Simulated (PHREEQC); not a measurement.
PHREEQC input (ion-association model, phreeqc.dat):

```
SOLUTION 1
  temp 15
  units mol/kgw
  pH 7 charge
  S(6) 0.001
  Cu(2) 0.001
  Cl 0.2012
  K 0.0012
END
```

Output (species under 1e-10 mol/kgw left out):

```
Initial solution 1.

-----------------------------Solution composition------------------------------

	Elements           Molality       Moles

	Cl                2.012e-01   2.012e-01
	Cu(2)             1.000e-03   1.000e-03
	K                 1.200e-03   1.200e-03
	S(6)              1.000e-03   1.000e-03

----------------------------Description of solution----------------------------

                                       pH  =   0.798      Charge balance
                                       pe  =   4.000
    Specific Conductance (µS/cm,  15°C)  = 52662
                        Density (g/cm³)  =   1.00297
                               Volume (L)  =   1.00455
                        Activity of water  =   0.993
                 Ionic strength (mol/kgw)  =   2.033e-01
                       Mass of water (kg)  =   1.000e+00
                 Total alkalinity (eq/kg)  =  -2.000e-01
                       Temperature (°C)  =  15.00
                  Electrical balance (eq)  =  -7.286e-17
 Percent error, 100*(Cat-|An|)/(Cat+|An|)  =  -0.00
                               Iterations  =  10
                                  Total H  = 1.112124e+02
                                  Total O  = 5.551022e+01

----------------------------Distribution of species----------------------------

                                               Log       Log       Log    mole V
   Species          Molality    Activity  Molality  Activity     Gamma  cm³/mol

   H+              1.992e-01   1.592e-01    -0.701    -0.798    -0.097      0.00
   H2O             5.551e+01   9.931e-01     1.744    -0.003     0.000     18.03
Cl            2.012e-01
   Cl-             2.011e-01   1.444e-01    -0.697    -0.841    -0.144     18.04
   CuCl+           9.639e-05   6.946e-05    -4.016    -4.158    -0.142      4.10
   CuCl2           4.595e-06   4.816e-06    -5.338    -5.317     0.020     17.53
   CuCl3-          2.850e-09   2.054e-09    -8.545    -8.687    -0.142     (0)
Cu(2)         1.000e-03
   Cu+2            8.963e-04   2.967e-04    -3.048    -3.528    -0.480    -25.77
   CuCl+           9.639e-05   6.946e-05    -4.016    -4.158    -0.142      4.10
   CuCl2           4.595e-06   4.816e-06    -5.338    -5.317     0.020     17.53
   CuSO4           2.664e-06   2.791e-06    -5.575    -5.554     0.020     11.64
   CuCl3-          2.850e-09   2.054e-09    -8.545    -8.687    -0.142     (0)
K             1.200e-03
   K+              1.200e-03   8.568e-04    -2.921    -3.067    -0.146      8.96
   KSO4-           3.324e-07   2.487e-07    -6.478    -6.604    -0.126     34.14
S(6)          1.000e-03
   HSO4-           8.297e-04   6.217e-04    -3.081    -3.206    -0.125     39.80
   SO4-2           1.673e-04   4.949e-05    -3.776    -4.305    -0.529     14.33
   CuSO4           2.664e-06   2.791e-06    -5.575    -5.554     0.020     11.64
   KSO4-           3.324e-07   2.487e-07    -6.478    -6.604    -0.126     34.14

------------------------------Saturation indices-------------------------------

  Phase               SI** log IAP   log K(288 K,   1 atm)

  H2(g)            -9.63    -12.70   -3.07  H2
  H2O(g)           -1.77     -0.00    1.77  H2O
  O2(g)           -67.51    -70.32   -2.81  O2
  Sylvite          -4.76     -3.91    0.85  KCl

**For a gas, SI = log10(fugacity). Fugacity = pressure * phi / 1 atm.
  For ideal gases, phi = 1.
```

Precipitation was switched off in this run. Species that the database lacks are ignored. Rows of some solids may be left out of the saturation table. The pe isn't typed and stays at its default of 4, so the indices of metals, sulfur and redox gases mean little. Solids whose constants lack an enthalpy keep their 25 °C log K in the table.
